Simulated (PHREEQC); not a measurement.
Predominance of Pb at 25 °C: total Pb 1e-05 mol/kgw, in an inert sodium salt; pH is set by adding NaOH or an inert acid, and the ionic strength runs from 0.010 to 0.54 mol/kgw over the map. No CO2 enters from the air. The second axis is log10 of total S(6) in mol/kgw; Pb is present as Pb, under 0.21 atm of O2. Only these solids could form: Litharge, Anglesite, Larnakite.  Each point names the form that holds most of the Pb.

The numbers come from PHREEQC with the ion-association model, wateq4f.dat.

Q: Which form predominates at each of these points? (1) pH 4, log total S(6) -3.9; (2) pH 8, log total S(6) -1.57; (3) pH 8.5, log total S(6) -3.23; (4) pH 6.5, log total S(6) -1.57; (5) pH 3, log total S(6) -1.57; (6) pH 1, log total S(6) -3.23.

A: (1) Pb+2; (2) Larnakite (solid); (3) Larnakite (solid); (4) PbSO4 (aq); (5) PbSO4 (aq); (6) Pb+2.

Phases and species missing from the database can't appear, and slow reactions may keep a real system off this map.
